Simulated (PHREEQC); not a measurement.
PHREEQC input (ion-association model, wateq4f.dat):

```
SOLUTION 1
  temp 25
  units mg/kgw
  pH 3.38
  pe 9.3
  Na 2370
  K 41
  Ca 249
  Mg 106
  Cl 410
  S(6) 8620 as SO4
  F 0.25
  Cu(2) 35
  Fe(3) 1350
  Pb 297
END
```

Output:

```
Initial solution 1.

-----------------------------Solution composition------------------------------

	Elements           Molality       Moles

	Ca                6.213e-03   6.213e-03
	Cl                1.156e-02   1.156e-02
	Cu(2)             5.508e-04   5.508e-04
	F                 1.316e-05   1.316e-05
	Fe(3)             2.417e-02   2.417e-02
	K                 1.049e-03   1.049e-03
	Mg                4.360e-03   4.360e-03
	Na                1.031e-01   1.031e-01
	Pb                1.433e-03   1.433e-03
	S(6)              8.973e-02   8.973e-02

----------------------------Description of solution----------------------------

                                       pH  =   3.380
                                       pe  =   9.300
                        Activity of water  =   0.996
                 Ionic strength (mol/kgw)  =   2.324e-01
                       Mass of water (kg)  =   1.000e+00
                 Total alkalinity (eq/kg)  =  -3.640e-02
                       Temperature (°C)  =  25.00
                  Electrical balance (eq)  =  -1.221e-03
 Percent error, 100*(Cat-|An|)/(Cat+|An|)  =  -0.44
                               Iterations  =  11
                                  Total H  = 1.110273e+02
                                  Total O  = 5.587856e+01

----------------------------Distribution of species----------------------------

                                               Log       Log       Log    mole V
   Species          Molality    Activity  Molality  Activity     Gamma  cm³/mol

   H+              5.265e-04   4.169e-04    -3.279    -3.380    -0.101      0.00
   OH-             3.445e-11   2.393e-11   -10.463   -10.621    -0.158     (0)
   H2O             5.551e+01   9.965e-01     1.744    -0.002     0.000     18.07
Ca            6.213e-03
   Ca+2            3.205e-03   9.893e-04    -2.494    -3.005    -0.511     (0)
   CaSO4           2.997e-03   3.162e-03    -2.523    -2.500     0.023     (0)
   CaHSO4+         1.042e-05   7.721e-06    -4.982    -5.112    -0.130     (0)
   CaF+            6.803e-10   5.027e-10    -9.167    -9.299    -0.131     (0)
   CaOH+           5.246e-13   3.925e-13   -12.280   -12.406    -0.126     (0)
Cl            1.156e-02
   Cl-             1.148e-02   8.043e-03    -1.940    -2.095    -0.155     (0)
   PbCl+           4.183e-05   3.099e-05    -4.378    -4.509    -0.130     (0)
   FeCl+2          3.418e-05   9.657e-06    -4.466    -5.015    -0.549     (0)
   CuCl+           2.666e-06   1.885e-06    -5.574    -5.725    -0.151     (0)
   FeCl2+          4.684e-07   3.469e-07    -6.329    -6.460    -0.130     (0)
   PbCl2           3.744e-07   3.950e-07    -6.427    -6.403     0.023     (0)
   CuCl2           7.718e-09   8.142e-09    -8.112    -8.089     0.023     (0)
   PbCl3-          3.407e-09   2.523e-09    -8.468    -8.598    -0.130     (0)
   FeCl3           2.645e-10   2.790e-10    -9.578    -9.554     0.023     (0)
   PbCl4-2         3.227e-11   9.714e-12   -10.491   -11.013    -0.521     (0)
   CuCl3-          3.286e-13   2.324e-13   -12.483   -12.634    -0.151     (0)
   CuCl4-2         3.314e-17   9.366e-18   -16.480   -17.028    -0.549     (0)
Cu(2)         5.508e-04
   Cu+2            2.781e-04   8.709e-05    -3.556    -4.060    -0.504     (0)
   CuSO4           2.700e-04   2.848e-04    -3.569    -3.545     0.023     (0)
   CuCl+           2.666e-06   1.885e-06    -5.574    -5.725    -0.151     (0)
   CuCl2           7.718e-09   8.142e-09    -8.112    -8.089     0.023     (0)
   CuOH+           2.944e-09   2.082e-09    -8.531    -8.682    -0.151     (0)
   CuF+            1.248e-10   9.245e-11    -9.904   -10.034    -0.130     (0)
   Cu(OH)2         9.855e-12   1.040e-11   -11.006   -10.983     0.023     (0)
   Cu2(OH)2+2      6.299e-12   1.896e-12   -11.201   -11.722    -0.521     (0)
   CuCl3-          3.286e-13   2.324e-13   -12.483   -12.634    -0.151     (0)
   CuCl4-2         3.314e-17   9.366e-18   -16.480   -17.028    -0.549     (0)
   Cu(OH)3-        2.022e-21   1.497e-21   -20.694   -20.825    -0.130     (0)
   Cu(OH)4-2       2.372e-30   7.142e-31   -29.625   -30.146    -0.521     (0)
F             1.316e-05
   FeF+2           1.301e-05   3.676e-06    -4.886    -5.435    -0.549     (0)
   F-              8.398e-08   5.834e-08    -7.076    -7.234    -0.158     (0)
   HF              3.457e-08   3.647e-08    -7.461    -7.438     0.023     (0)
   FeF2+           1.171e-08   8.538e-09    -7.931    -8.069    -0.137     (0)
   MgF+            3.558e-09   2.557e-09    -8.449    -8.592    -0.144     (0)
   NaF             2.235e-09   2.358e-09    -8.651    -8.627     0.023     (0)
   CaF+            6.803e-10   5.027e-10    -9.167    -9.299    -0.131     (0)
   PbF+            1.355e-10   1.004e-10    -9.868    -9.998    -0.130     (0)
   CuF+            1.248e-10   9.245e-11    -9.904   -10.034    -0.130     (0)
   FeF3            7.484e-13   7.895e-13   -12.126   -12.103     0.023     (0)
   HF2-            1.175e-14   8.164e-15   -13.930   -14.088    -0.158     (0)
   H2F2            3.286e-15   3.467e-15   -14.483   -14.460     0.023     (0)
   PbF2            1.134e-16   1.196e-16   -15.946   -15.922     0.023     (0)
   PbF3-           6.824e-23   5.055e-23   -22.166   -22.296    -0.130     (0)
   PbF4-2          4.688e-30   1.411e-30   -29.329   -29.850    -0.521     (0)
Fe(3)         2.417e-02
   FeSO4+          9.578e-03   6.983e-03    -2.019    -2.156    -0.137     (0)
   Fe(SO4)2-       3.304e-03   2.447e-03    -2.481    -2.611    -0.130     (0)
   FeOH+2          2.172e-03   6.137e-04    -2.663    -3.212    -0.549     (0)
   Fe3(OH)4+5      1.865e-03   1.029e-06    -2.729    -5.988    -3.258     (0)
   Fe2(OH)2+4      1.234e-03   1.014e-05    -2.909    -4.994    -2.085     (0)
   Fe(OH)2+        6.591e-04   4.857e-04    -3.181    -3.314    -0.133     (0)
   Fe+3            3.250e-04   3.976e-05    -3.488    -4.401    -0.912     (0)
   FeCl+2          3.418e-05   9.657e-06    -4.466    -5.015    -0.549     (0)
   FeHSO4+2        2.589e-05   7.795e-06    -4.587    -5.108    -0.521     (0)
   FeF+2           1.301e-05   3.676e-06    -4.886    -5.435    -0.549     (0)
   FeCl2+          4.684e-07   3.469e-07    -6.329    -6.460    -0.130     (0)
   Fe(OH)3         1.418e-07   1.496e-07    -6.848    -6.825     0.023     (0)
   FeF2+           1.171e-08   8.538e-09    -7.931    -8.069    -0.137     (0)
   FeCl3           2.645e-10   2.790e-10    -9.578    -9.554     0.023     (0)
   FeF3            7.484e-13   7.895e-13   -12.126   -12.103     0.023     (0)
   Fe(OH)4-        4.425e-13   3.261e-13   -12.354   -12.487    -0.133     (0)
H(0)          5.859e-29
   H2              2.929e-29   3.090e-29   -28.533   -28.510     0.023     (0)
K             1.049e-03
   K+              9.472e-04   6.634e-04    -3.024    -3.178    -0.155     (0)
   KSO4-           1.013e-04   7.466e-05    -3.994    -4.127    -0.133     (0)
Mg            4.360e-03
   MgSO4           2.361e-03   2.491e-03    -2.627    -2.604     0.023     (0)
   Mg+2            1.999e-03   6.633e-04    -2.699    -3.178    -0.479     (0)
   MgF+            3.558e-09   2.557e-09    -8.449    -8.592    -0.144     (0)
   MgOH+           7.609e-12   5.757e-12   -11.119   -11.240    -0.121     (0)
Na            1.031e-01
   Na+             9.544e-02   7.025e-02    -1.020    -1.153    -0.133     (0)
   NaSO4-          7.652e-03   5.639e-03    -2.116    -2.249    -0.133     (0)
   NaF             2.235e-09   2.358e-09    -8.651    -8.627     0.023     (0)
O(0)          8.217e-36
   O2              4.109e-36   4.335e-36   -35.386   -35.363     0.023     (0)
Pb            1.433e-03
   PbSO4           8.264e-04   8.718e-04    -3.083    -3.060     0.023     (0)
   Pb+2            3.215e-04   9.678e-05    -3.493    -4.014    -0.521     (0)
   Pb(SO4)2-2      2.434e-04   7.328e-05    -3.614    -4.135    -0.521     (0)
   PbCl+           4.183e-05   3.099e-05    -4.378    -4.509    -0.130     (0)
   PbCl2           3.744e-07   3.950e-07    -6.427    -6.403     0.023     (0)
   PbOH+           6.090e-09   4.511e-09    -8.215    -8.346    -0.130     (0)
   PbCl3-          3.407e-09   2.523e-09    -8.468    -8.598    -0.130     (0)
   Pb2OH+3         1.456e-10   9.774e-12    -9.837   -11.010    -1.173     (0)
   PbF+            1.355e-10   1.004e-10    -9.868    -9.998    -0.130     (0)
   PbCl4-2         3.227e-11   9.714e-12   -10.491   -11.013    -0.521     (0)
   Pb(OH)2         3.977e-15   4.195e-15   -14.400   -14.377     0.023     (0)
   PbF2            1.134e-16   1.196e-16   -15.946   -15.922     0.023     (0)
   Pb(OH)3-        1.554e-22   1.151e-22   -21.808   -21.939    -0.130     (0)
   Pb3(OH)4+2      1.296e-22   3.902e-23   -21.887   -22.409    -0.521     (0)
   PbF3-           6.824e-23   5.055e-23   -22.166   -22.296    -0.130     (0)
   PbF4-2          4.688e-30   1.411e-30   -29.329   -29.850    -0.521     (0)
   Pb(OH)4-2       2.094e-30   6.305e-31   -29.679   -30.200    -0.521     (0)
S(6)          8.973e-02
   SO4-2           5.791e-02   1.602e-02    -1.237    -1.795    -0.558     (0)
   FeSO4+          9.578e-03   6.983e-03    -2.019    -2.156    -0.137     (0)
   NaSO4-          7.652e-03   5.639e-03    -2.116    -2.249    -0.133     (0)
   Fe(SO4)2-       3.304e-03   2.447e-03    -2.481    -2.611    -0.130     (0)
   CaSO4           2.997e-03   3.162e-03    -2.523    -2.500     0.023     (0)
   MgSO4           2.361e-03   2.491e-03    -2.627    -2.604     0.023     (0)
   HSO4-           9.035e-04   6.492e-04    -3.044    -3.188    -0.144     (0)
   PbSO4           8.264e-04   8.718e-04    -3.083    -3.060     0.023     (0)
   CuSO4           2.700e-04   2.848e-04    -3.569    -3.545     0.023     (0)
   Pb(SO4)2-2      2.434e-04   7.328e-05    -3.614    -4.135    -0.521     (0)
   KSO4-           1.013e-04   7.466e-05    -3.994    -4.127    -0.133     (0)
   FeHSO4+2        2.589e-05   7.795e-06    -4.587    -5.108    -0.521     (0)
   CaHSO4+         1.042e-05   7.721e-06    -4.982    -5.112    -0.130     (0)

------------------------------Saturation indices-------------------------------

  Phase               SI** log IAP   log K(298 K,   1 atm)

  Anglesite         1.98     -5.81   -7.79  PbSO4
  Antlerite        -8.75     -0.46    8.29  Cu3(OH)4SO4
  Atacamite        -7.42     -0.08    7.34  Cu2(OH)3Cl
  Brochantite     -13.10      2.24   15.34  Cu4(OH)6SO4
  Brucite         -13.26      3.58   16.84  Mg(OH)2
  Chalcanthite     -3.22     -5.86   -2.64  CuSO4:5H2O
  Cotunnite        -3.43     -8.20   -4.77  PbCl2
  Cu(OH)2          -5.94      2.70    8.64  Cu(OH)2
  CuF2            -17.91    -18.53   -0.62  CuF2
  CuF2:2H2O       -13.98    -18.53   -4.55  CuF2:2H2O
  CuOCuSO4        -14.69     -3.16   11.53  CuO:CuSO4
  CuSO4            -8.87     -5.86    3.01  CuSO4
  Epsomite         -2.84     -4.98   -2.14  MgSO4:7H2O
  Fe(OH)2.7Cl.3     7.13      4.09   -3.04  Fe(OH)2.7Cl0.3
  Fe(OH)3(a)        0.84      5.73    4.89  Fe(OH)3
  Fluorite         -6.87    -17.47  -10.60  CaF2
  Goethite          6.74      5.74   -1.00  FeOOH
  Gypsum           -0.22     -4.80   -4.58  CaSO4:2H2O
  H2(g)           -25.36    -28.51   -3.15  H2
  H2O(g)           -1.51     -0.00    1.51  H2O
  Halite           -4.83     -3.25    1.58  NaCl
  Hematite         15.48     11.47   -4.01  Fe2O3
  Jarosite(ss)     10.15      0.32   -9.83  (K0.77Na0.03H0.2)Fe3(SO4)2(OH)6
  Jarosite-K        9.51      0.30   -9.21  KFe3(SO4)2(OH)6
  Jarosite-Na       7.61      2.33   -5.28  NaFe3(SO4)2(OH)6
  JarositeH         5.49      0.10   -5.39  (H3O)Fe3(SO4)2(OH)6
  Langite         -14.56      2.23   16.79  Cu4(OH)6SO4:H2O
  Larnakite        -2.79     -3.07   -0.28  PbO:PbSO4
  Litharge         -9.98      2.74   12.72  PbO
  Maghemite         5.09     11.47    6.39  Fe2O3
  Massicot        -10.17      2.74   12.91  PbO
  Matlockite       -3.91    -13.34   -9.43  PbClF
  Melanothallite  -11.98     -8.25    3.73  CuCl2
  Minium          -40.10     33.59   73.69  Pb3O4
  Mirabilite       -3.00     -4.12   -1.11  Na2SO4:10H2O
  O2(g)           -32.47    -35.36   -2.89  O2
  Pb(OH)2          -5.41      2.74    8.15  Pb(OH)2
  Pb2O(OH)2       -20.71      5.49   26.20  PbO:Pb(OH)2
  Pb2O3           -30.19     30.85   61.04  Pb2O3
  Pb3O2SO4        -10.72     -0.32   10.40  PbSO4:2PbO
  Pb4(OH)6SO4     -18.68      2.42   21.10  Pb4(OH)6SO4
  Pb4O3SO4        -19.68      2.42   22.10  PbSO4:3PbO
  PbF2            -11.04    -18.48   -7.44  PbF2
  PbMetal         -26.88    -22.61    4.27  Pb
  PbO:0.3H2O      -10.24      2.74   12.98  PbO:0.33H2O
  Plattnerite     -21.20     28.10   49.30  PbO2
  Portlandite     -19.05      3.75   22.80  Ca(OH)2
  Tenorite         -4.92      2.70    7.62  CuO
  Thenardite       -3.92     -4.10   -0.18  Na2SO4

**For a gas, SI = log10(fugacity). Fugacity = pressure * phi / 1 atm.
  For ideal gases, phi = 1.
```

No solid was allowed to form. Saturation is exceeded, for instance for Jarosite-K, Anglesite; the values hold only as long as no solid forms. Complexes and solids missing from the database can't appear. Fluoro complexes past AlF4- and FeF3 are missing from the database. Rows of some solids may be left out of the saturation table.
